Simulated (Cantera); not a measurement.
Gas-phase reforming

An isothermal, constant-pressure homogeneous reactor starts with CH4 : H2O = 1 : 1.7 (molar parts), at 1450 K and 1600000 Pa.

Computed with Cantera and GRI-Mech 3.0 (53 species, 325 reactions). The pressure lies above the range GRI-Mech 3.0 was tuned for (to about 10 atm).

| t (s) | x CH4 | x H2O | x CH2CO | x OH | x H2O2 | x CH3 | x C2H2 |
|---|---|---|---|---|---|---|---|
| 0.000400 | 0.370 | 0.630 | 4.76e-12 | 5.13e-8 | <1e-12 | 2.53e-5 | 1.27e-7 |
| 0.000770 | 0.370 | 0.630 | 5.33e-11 | 5.62e-8 | <1e-12 | 2.77e-5 | 7.59e-7 |
| 0.00148 | 0.369 | 0.629 | 6.57e-10 | 6.32e-8 | <1e-12 | 3.11e-5 | 5.01e-6 |
| 0.00286 | 0.367 | 0.629 | 8.23e-9 | 7.10e-8 | <1e-12 | 3.49e-5 | 3.45e-5 |
| 0.00550 | 0.364 | 0.628 | 8.75e-8 | 7.61e-8 | <1e-12 | 3.72e-5 | 0.000215 |
| 0.0106 | 0.357 | 0.626 | 6.50e-7 | 7.60e-8 | <1e-12 | 3.67e-5 | 0.00106 |
| 0.0204 | 0.345 | 0.621 | 2.86e-6 | 7.32e-8 | <1e-12 | 3.43e-5 | 0.00378 |
| 0.0392 | 0.324 | 0.612 | 7.15e-6 | 6.96e-8 | <1e-12 | 3.11e-5 | 0.00954 |
| 0.0756 | 0.292 | 0.598 | 1.17e-5 | 6.81e-8 | <1e-12 | 2.80e-5 | 0.0168 |
| 0.146 | 0.253 | 0.582 | 1.54e-5 | 7.32e-8 | <1e-12 | 2.68e-5 | 0.0225 |
| 0.280 | 0.227 | 0.566 | 1.65e-5 | 8.05e-8 | <1e-12 | 2.71e-5 | 0.0241 |
| 0.539 | 0.225 | 0.550 | 1.38e-5 | 7.81e-8 | <1e-12 | 2.69e-5 | 0.0211 |
| 1.04 | 0.229 | 0.528 | 9.69e-6 | 7.11e-8 | <1e-12 | 2.59e-5 | 0.0162 |
| 2.00 | 0.230 | 0.497 | 5.88e-6 | 6.26e-8 | <1e-12 | 2.43e-5 | 0.0110 |
x: mole fraction; the columns are a selection and need not sum to one.

Equilibrium at this temperature and pressure: CH4 0.000844, H2O 0.133, CH2CO 3.13e-9, OH 9.40e-9, H2O2 <1e-12, CH3 5.00e-8, C2H2 4.55e-9 (gas phase only).
